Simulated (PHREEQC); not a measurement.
Consider water at 25 °C with 0.19 mol H2SO4 and 3.5e-06 mol H4SiO4 per kg of water. Closed to the air; pH follows from the charge balance.

Model: ion-association model, wateq4f.dat, run in PHREEQC.

Give the saturation index SI = log(IAP/K) of Chalcedony (SiO2), SiO2(a) (SiO2), before anything precipitates. Which could form?

Chalcedony -1.87; SiO2(a) -2.71. All of them are undersaturated. (pH 0.77.)
